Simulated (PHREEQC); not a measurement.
Predominance of Cd at 25 °C: total Cd 0.004 mol/kgw, in an inert sodium salt; pH is set by adding NaOH or an inert acid, and the ionic strength runs from 0.12 to 0.65 mol/kgw over the map. No CO2 enters from the air. The second axis is log10 of total C(4) in mol/kgw; Cd is present as Cd, under 0.21 atm of O2. The run lets Cd(OH)2, Otavite precipitate or redissolve, and no other solid.  Each point names the form that holds most of the Cd.

Computed with PHREEQC (ion-association model, wateq4f.dat).

Task: Which form predominates at each of these points? (1) pH 11, log total C(4) -5.17; (2) pH 7, log total C(4) -4.33; (3) pH 6, log total C(4) -1; (4) pH 7, log total C(4) -2.25; (5) pH 13, log total C(4) -3.92; (6) pH 6, log total C(4) -3.92.

Result: (1) Cd(OH)2 (solid); (2) Cd+2; (3) Otavite (solid); (4) Otavite (solid); (5) Cd(OH)2 (solid); (6) Cd+2.

Phases and species missing from the database can't appear, and slow reactions may keep a real system off this map.
